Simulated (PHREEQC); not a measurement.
Predominance of Fe at 40 °C: total Fe 5e-06 mol/kgw, in an inert sodium salt; pH is set by adding NaOH or an inert acid, and the ionic strength runs from 0.0010 to 0.94 mol/kgw over the map. No CO2 enters from the air. The second axis is log10 of total P in mol/kgw; Fe is present as Fe(3), under 0.21 atm of O2. Solids allowed: Goethite, Strengite. Others were left out.  Each point names the form that holds most of the Fe.

Model: ion-association model, wateq4f.dat, run in PHREEQC.

```
log total P | pH from 1 to 13 in steps of 1
  -1.2 | bbddaaaaaaaaa
 -1.62 | bbdaaaaaaaaaa
 -2.03 | bbdaaaaaaaaaa
 -2.45 | bbdaaaaaaaaaa
 -2.87 | bbaaaaaaaaaaa
 -3.28 | bbaaaaaaaaaaa
  -3.7 | baaaaaaaaaaaa
 -4.12 | caaaaaaaaaaaa
 -4.53 | caaaaaaaaaaaa
 -4.95 | caaaaaaaaaaaa
 -5.37 | caaaaaaaaaaaa
 -5.78 | caaaaaaaaaaaa
  -6.2 | caaaaaaaaaaaa
```

Key: a = Goethite (solid), b = FeH2PO4+2, c = Fe+3, d = Strengite (solid).

Phases and species missing from the database can't appear, and slow reactions may keep a real system off this map. H3PO4, which wateq4f.dat lacks, is added to it with the constant of phreeqc.dat. Away from 25 °C the constants follow the database's enthalpies or fits; those with neither stay at their 25 °C values.
